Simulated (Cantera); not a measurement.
## Adiabatic ignition

An adiabatic, constant-volume homogeneous reactor starts with 17.7 % CH4, 3.19 % H2, 16.1 % O2, 60.6 % N2, 2.31 % CO2, at 1523 K and 825 Torr.

Cantera simulation using GRI-Mech 3.0 (53 species, 325 reactions); the numbers are that mechanism's predictions, not measurements.

```csv
t (s),T (K),P (bar),x CH4,x H2,x O2,x CH2CO,x H2O2
1.00e-6,1523,1.10,0.177,0.0319,0.161,<1e-12,1.68e-9
3.98e-6,1523,1.10,0.177,0.0319,0.161,<1e-12,2.09e-8
1.59e-5,1523,1.10,0.177,0.0319,0.161,<1e-12,1.55e-7
6.32e-5,1523,1.10,0.177,0.0319,0.161,9.23e-11,4.56e-7
0.000252,1533,1.11,0.174,0.0318,0.160,1.63e-6,1.41e-6
0.00100,2621,2.28,1.07e-10,0.192,1.91e-5,<1e-12,7.25e-9
0.00399,2621,2.28,9.06e-11,0.192,1.98e-5,<1e-12,7.44e-9
0.0159,2622,2.28,9.01e-11,0.192,1.98e-5,<1e-12,7.46e-9
0.0633,2622,2.28,9.01e-11,0.192,1.98e-5,<1e-12,7.46e-9
0.252,2622,2.28,9.01e-11,0.192,1.98e-5,<1e-12,7.46e-9
1.00,2622,2.28,9.01e-11,0.192,1.98e-5,<1e-12,7.46e-9
4.00,2622,2.28,9.01e-11,0.192,1.98e-5,<1e-12,7.46e-9
```
x: mole fraction; the columns are a selection and need not sum to one.

| Item | Value |
|---|---|
| time of steepest temperature rise | 0.599 ms |
| temperature at 4.00 s | 2622 K |
| equilibrium temperature | 2622 K |
| x(CH4) at 4.00 s | 9.01e-11 (gas-phase equilibrium 1.01e-10) |
| x(H2) at 4.00 s | 0.192 (gas-phase equilibrium 0.192) |
| x(O2) at 4.00 s | 1.98e-5 (gas-phase equilibrium 1.98e-5) |
